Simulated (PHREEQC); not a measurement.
Part of a PHREEQC output (ion-association model, wateq4f.dat) (species under 1e-09 mol/kgw left out):

```
Initial solution 1.

-----------------------------Solution composition------------------------------

	Elements           Molality       Moles

	Cl                1.589e-01   1.589e-01
	Mn(2)             2.200e-03   2.200e-03
	Na                2.600e-04   2.600e-04
	S(6)              2.200e-03   2.200e-03
	Zn                9.300e-03   9.300e-03

----------------------------Description of solution----------------------------

                                       pH  =   0.953      Charge balance
                                       pe  =   4.000
                        Activity of water  =   0.995
                 Ionic strength (mol/kgw)  =   1.702e-01
                       Mass of water (kg)  =   1.000e+00
                 Total alkalinity (eq/kg)  =  -1.400e-01
                       Temperature (°C)  =  20.00
                  Electrical balance (eq)  =  -3.249e-16
 Percent error, 100*(Cat-|An|)/(Cat+|An|)  =  -0.00
                               Iterations  =   8
                                  Total H  = 1.111524e+02
                                  Total O  = 5.551502e+01

----------------------------Distribution of species----------------------------

                                               Log       Log       Log    mole V
   Species          Molality    Activity  Molality  Activity     Gamma  cm³/mol

   H+              1.383e-01   1.114e-01    -0.859    -0.953    -0.094      0.00
   H2O             5.551e+01   9.947e-01     1.744    -0.002     0.000     18.05
Cl            1.589e-01
   Cl-             1.573e-01   1.142e-01    -0.803    -0.942    -0.139     (0)
   ZnCl+           9.494e-04   6.951e-04    -3.023    -3.158    -0.135     (0)
   MnCl+           3.837e-04   2.881e-04    -3.416    -3.540    -0.124     (0)
   ZnCl2           7.830e-05   8.143e-05    -4.106    -4.089     0.017     (0)
   ZnCl3-          1.382e-05   1.012e-05    -4.859    -4.995    -0.135     (0)
   MnCl2           1.381e-05   1.436e-05    -4.860    -4.843     0.017     (0)
   ZnCl4-2         1.751e-06   5.562e-07    -5.757    -6.255    -0.498     (0)
   MnCl3-          6.015e-07   4.516e-07    -6.221    -6.345    -0.124     (0)
Mn(2)         2.200e-03
   Mn+2            1.789e-03   6.193e-04    -2.747    -3.208    -0.461     (0)
   MnCl+           3.837e-04   2.881e-04    -3.416    -3.540    -0.124     (0)
   MnCl2           1.381e-05   1.436e-05    -4.860    -4.843     0.017     (0)
   MnSO4           1.242e-05   1.291e-05    -4.906    -4.889     0.017     (0)
   MnCl3-          6.015e-07   4.516e-07    -6.221    -6.345    -0.124     (0)
Na            2.600e-04
   Na+             2.598e-04   1.959e-04    -3.585    -3.708    -0.123     (0)
   NaSO4-          1.621e-07   1.228e-07    -6.790    -6.911    -0.121     (0)
S(6)          2.200e-03
   HSO4-           1.695e-03   1.257e-03    -2.771    -2.901    -0.130     (0)
   SO4-2           4.131e-04   1.292e-04    -3.384    -3.889    -0.505     (0)
   ZnSO4           7.925e-05   8.242e-05    -4.101    -4.084     0.017     (0)
   MnSO4           1.242e-05   1.291e-05    -4.906    -4.889     0.017     (0)
   Zn(SO4)2-2      2.766e-07   9.000e-08    -6.558    -7.046    -0.488     (0)
   NaSO4-          1.621e-07   1.228e-07    -6.790    -6.911    -0.121     (0)
Zn            9.300e-03
   Zn+2            8.177e-03   2.830e-03    -2.087    -2.548    -0.461     (0)
   ZnCl+           9.494e-04   6.951e-04    -3.023    -3.158    -0.135     (0)
   ZnSO4           7.925e-05   8.242e-05    -4.101    -4.084     0.017     (0)
   ZnCl2           7.830e-05   8.143e-05    -4.106    -4.089     0.017     (0)
   ZnCl3-          1.382e-05   1.012e-05    -4.859    -4.995    -0.135     (0)
   ZnCl4-2         1.751e-06   5.562e-07    -5.757    -6.255    -0.498     (0)
   Zn(SO4)2-2      2.766e-07   9.000e-08    -6.558    -7.046    -0.488     (0)

------------------------------Saturation indices-------------------------------

  Phase               SI** log IAP   log K(293 K,   1 atm)

  Bianchite        -4.69     -6.45   -1.76  ZnSO4:6H2O
  Birnessite      -35.00      8.60   43.60  MnO2
  Goslarite        -4.45     -6.45   -2.00  ZnSO4:7H2O
  H2(g)            -9.91    -13.03   -3.13  H2
  H2O(g)           -1.64     -0.00    1.64  H2O
  Halite           -6.22     -4.65    1.57  NaCl
  Hausmannite     -56.30      5.99   62.29  Mn3O4
  Manganite       -21.69      3.65   25.34  MnOOH
  Mirabilite       -9.98    -11.33   -1.35  Na2SO4:10H2O
  MnCl2:4H2O       -7.59     -5.10    2.49  MnCl2:4H2O
  MnSO4            -9.96     -7.10    2.86  MnSO4
  Nsutite         -33.96      8.60   42.56  MnO2
  O2(g)           -65.10    -67.96   -2.85  O2
  Pyrochroite     -16.51     -1.31   15.20  Mn(OH)2
  Pyrolusite      -33.59      8.60   42.19  MnO2
  Thenardite      -11.13    -11.30   -0.17  Na2SO4
  Zincite(c)      -12.06     -0.64   11.41  ZnO
  Zincosite        -9.69     -6.44    3.25  ZnSO4
  Zn(OH)2-a       -13.10     -0.65   12.45  Zn(OH)2
  Zn(OH)2-b       -12.40     -0.65   11.75  Zn(OH)2
  Zn(OH)2-c       -12.85     -0.65   12.20  Zn(OH)2
  Zn(OH)2-e       -12.15     -0.65   11.50  Zn(OH)2
  Zn(OH)2-g       -12.36     -0.65   11.71  Zn(OH)2
  Zn2(OH)2SO4     -14.58     -7.08    7.50  Zn2(OH)2SO4
  Zn2(OH)3Cl      -18.39     -3.19   15.20  Zn2(OH)3Cl
  Zn3O(SO4)2      -33.31    -13.52   19.80  ZnO:2ZnSO4
  Zn4(OH)6SO4     -36.78     -8.38   28.40  Zn4(OH)6SO4
  Zn5(OH)8Cl2     -45.52     -7.02   38.50  Zn5(OH)8Cl2
  ZnCl2           -11.68     -4.43    7.25  ZnCl2
  ZnMetal         -36.77    -10.55   26.22  Zn
  ZnO(a)          -11.95     -0.64   11.31  ZnO
  ZnSO4:H2O        -6.00     -6.44   -0.44  ZnSO4:H2O

**For a gas, SI = log10(fugacity). Fugacity = pressure * phi / 1 atm.
  For ideal gases, phi = 1.
```

Q: What share of the Zn does its main species hold, and what mean charge does dissolved Zn carry?

A: Zn+2 holds 88 % of the Zn; over all its species the charge per Zn is 1.86.

This is a speciation only: nothing precipitates in the calculation. Rows of some solids may be left out of the saturation table. The pe isn't typed and stays at its default of 4, so the indices of metals, sulfur and redox gases mean little.
